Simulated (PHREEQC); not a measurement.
Part of a PHREEQC output (ion-association model, phreeqc.dat) (species under 1e-09 mol/kgw left out):

```
Initial solution 1.

-----------------------------Solution composition------------------------------

	Elements           Molality       Moles

	C(4)              2.500e-03   2.500e-03
	Mg                8.900e-02   8.900e-02
	S(6)              8.900e-02   8.900e-02

----------------------------Description of solution----------------------------

                                       pH  =   4.805      Charge balance
                                       pe  =   4.000
    Specific Conductance (µS/cm,  88°C)  = 12181
                        Density (g/cm³)  =   0.97675
                               Volume (L)  =   1.03488
                        Activity of water  =   0.998
                 Ionic strength (mol/kgw)  =   9.937e-02
                       Mass of water (kg)  =   1.000e+00
                 Total alkalinity (eq/kg)  =   8.625e-17
                       Total CO2 (mol/kg)  =   2.500e-03
                       Temperature (°C)  =  88.00
                  Electrical balance (eq)  =   1.229e-11
 Percent error, 100*(Cat-|An|)/(Cat+|An|)  =   0.00
                               Iterations  =   9
                                  Total H  = 1.110126e+02
                                  Total O  = 5.586732e+01

----------------------------Distribution of species----------------------------

                                               Log       Log       Log    mole V
   Species          Molality    Activity  Molality  Activity     Gamma  cm³/mol

   H+              1.943e-05   1.567e-05    -4.712    -4.805    -0.093      0.00
   OH-             3.144e-08   2.312e-08    -7.502    -7.636    -0.134     -4.48
   H2O             5.551e+01   9.980e-01     1.744    -0.001     0.000     18.64
C(4)          2.500e-03
   CO2             2.395e-03   2.450e-03    -2.621    -2.611     0.010     37.96
   HCO3-           8.717e-05   6.669e-05    -4.060    -4.176    -0.116     25.90
   MgHCO3+         1.703e-05   1.267e-05    -4.769    -4.897    -0.128      6.01
   (CO2)2          4.621e-07   4.727e-07    -6.335    -6.325     0.010     75.91
   MgCO3           6.918e-09   7.079e-09    -8.160    -8.150     0.010    -17.08
Mg            8.900e-02
   MgSO4           6.413e-02   6.562e-02    -1.193    -1.183     0.010      7.09
   Mg+2            2.485e-02   8.978e-03    -1.605    -2.047    -0.442    -23.37
   MgHCO3+         1.703e-05   1.267e-05    -4.769    -4.897    -0.128      6.01
   MgOH+           2.919e-07   2.275e-07    -6.535    -6.643    -0.108     (0)
   MgCO3           6.918e-09   7.079e-09    -8.160    -8.150     0.010    -17.08
S(6)          8.900e-02
   MgSO4           6.413e-02   6.562e-02    -1.193    -1.183     0.010      7.09
   SO4-2           2.478e-02   8.167e-03    -1.606    -2.088    -0.482     16.21
   HSO4-           8.511e-05   6.424e-05    -4.070    -4.192    -0.122     41.58

------------------------------Saturation indices-------------------------------

  Phase               SI** log IAP   log K(361 K,   1 atm)

  CO2(g)           -0.68     -2.61   -1.93  CO2
  H2(g)           -17.87    -20.99   -3.12  H2
  H2O(g)           -0.20     -0.00    0.20  H2O
  O2(g)           -30.51    -33.63   -3.11  O2

**For a gas, SI = log10(fugacity). Fugacity = pressure * phi / 1 atm.
  For ideal gases, phi = 1.
```

**Question.** What share of the Mg does its main species hold, and what mean charge does dissolved Mg carry?

**Answer.** MgSO4 holds 72 % of the Mg; over all its species the charge per Mg is 0.56.

No solid was allowed to form. Constants without temperature data keep their 25 °C values here. Rows of some solids may be left out of the saturation table. The pe isn't typed and stays at its default of 4, so the indices of metals, sulfur and redox gases mean little. Solids whose constants lack an enthalpy keep their 25 °C log K in the table.
